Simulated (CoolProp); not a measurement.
The fluid at 397.6 K and 0.108 MPa is throttled through a valve to 0.0112 MPa with no heat exchange. The same conditions are run with several fluids, on thermodynamics alone (safety and materials aside).

Computed with CoolProp (reference Helmholtz-energy equation of state of each fluid (CHF3 (R23): Penoncello 2003; R141b: Lemmon 2006; sulfur hexafluoride: Guder 2009; R410A: Lemmon 2003; ethanol: Schroeder 2014)). Blends and air are pseudo-pure fits.

Problem. Rank CHF3 (R23), R141b, sulfur hexafluoride, R410A, ethanol by temperature change (K), highest first.

Solution. sulfur hexafluoride (-0.4), CHF3 (R23) (-0.6), R410A (-0.8), R141b (-1.5), ethanol (-3.4)

| fluid | final density (kg/m³) |
|---|---|
| CHF3 (R23) | 0.238 |
| R141b | 0.398 |
| sulfur hexafluoride | 0.496 |
| R410A | 0.247 |
| ethanol | 0.158 |
